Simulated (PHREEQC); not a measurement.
PHREEQC input (ion-association model, phreeqc.dat):

```
SOLUTION 1
  temp 25
  units mmol/kgw
  pH 7 charge
  S(6) 0.8253
  Cu(2) 0.82
  Cl 0.036
  Fe(3) 0.012
END
```

Output (species under 1e-10 mol/kgw left out):

```
Initial solution 1.

-----------------------------Solution composition------------------------------

	Elements           Molality       Moles

	Cl                3.600e-05   3.600e-05
	Cu(2)             8.200e-04   8.200e-04
	Fe(3)             1.200e-05   1.200e-05
	S(6)              8.253e-04   8.253e-04

----------------------------Description of solution----------------------------

                                       pH  =   4.521      Charge balance
                                       pe  =   4.000
    Specific Conductance (µS/cm,  25°C)  = 200
                        Density (g/cm³)  =   0.99718
                               Volume (L)  =   1.00296
                        Activity of water  =   1.000
                 Ionic strength (mol/kgw)  =   3.043e-03
                       Mass of water (kg)  =   1.000e+00
                 Total alkalinity (eq/kg)  =  -3.460e-05
                       Temperature (°C)  =  25.00
                  Electrical balance (eq)  =   1.818e-15
 Percent error, 100*(Cat-|An|)/(Cat+|An|)  =   0.00
                               Iterations  =   8
                                  Total H  = 1.110125e+02
                                  Total O  = 5.550954e+01

----------------------------Distribution of species----------------------------

                                               Log       Log       Log    mole V
   Species          Molality    Activity  Molality  Activity     Gamma  cm³/mol

   H+              3.184e-05   3.011e-05    -4.497    -4.521    -0.024      0.00
   OH-             3.572e-10   3.361e-10    -9.447    -9.474    -0.026     -4.08
   H2O             5.551e+01   1.000e+00     1.744    -0.000     0.000     18.07
Cl            3.600e-05
   Cl-             3.594e-05   3.383e-05    -4.444    -4.471    -0.026     18.10
   CuCl+           5.727e-08   5.392e-08    -7.242    -7.268    -0.026      0.65
Cu(2)         8.200e-04
   Cu+2            7.481e-04   5.922e-04    -3.126    -3.228    -0.101    -26.53
   CuSO4           7.161e-05   7.166e-05    -4.145    -4.145     0.000     13.09
   CuOH+           2.089e-07   1.966e-07    -6.680    -6.706    -0.026     (0)
   CuCl+           5.727e-08   5.392e-08    -7.242    -7.268    -0.026      0.65
   Cu2(OH)2+2      2.154e-08   1.692e-08    -7.667    -7.772    -0.105     (0)
   Cu(OH)2         1.363e-08   1.364e-08    -7.865    -7.865     0.000     (0)
Fe(3)         1.200e-05
   Fe(OH)2+        1.075e-05   1.013e-05    -4.969    -4.994    -0.026     (0)
   FeOH+2          1.169e-06   9.216e-07    -5.932    -6.035    -0.103     (0)
   Fe(OH)3         4.333e-08   4.336e-08    -7.363    -7.363     0.000     (0)
   FeSO4+          2.964e-08   2.793e-08    -7.528    -7.554    -0.026     (0)
   Fe+3            7.096e-09   4.298e-09    -8.149    -8.367    -0.218     (0)
   Fe(SO4)2-       3.847e-10   3.622e-10    -9.415    -9.441    -0.026     (0)
S(6)          8.253e-04
   SO4-2           7.518e-04   5.927e-04    -3.124    -3.227    -0.103     14.60
   CuSO4           7.161e-05   7.166e-05    -4.145    -4.145     0.000     13.09
   HSO4-           1.843e-06   1.735e-06    -5.734    -5.761    -0.026     40.30
   FeSO4+          2.964e-08   2.793e-08    -7.528    -7.554    -0.026     (0)
   Fe(SO4)2-       3.847e-10   3.622e-10    -9.415    -9.441    -0.026     (0)

------------------------------Saturation indices-------------------------------

  Phase               SI** log IAP   log K(298 K,   1 atm)

  Fe(OH)3(a)        0.31      5.20    4.89  Fe(OH)3
  Goethite          6.20      5.20   -1.00  FeOOH
  H2(g)           -17.09    -20.19   -3.10  H2
  H2O(g)           -1.50     -0.00    1.50  H2O
  Hematite         14.40     10.39   -4.01  Fe2O3
  O2(g)           -49.10    -51.99   -2.89  O2

**For a gas, SI = log10(fugacity). Fugacity = pressure * phi / 1 atm.
  For ideal gases, phi = 1.
```

Precipitation was switched off in this run. Examples of supersaturated solids here: Fe(OH)3(a), Hematite (slow to form). Others may be too. Complexes and solids missing from the database can't appear. Rows of some solids may be left out of the saturation table. The pe isn't typed and stays at its default of 4, so the indices of metals, sulfur and redox gases mean little.
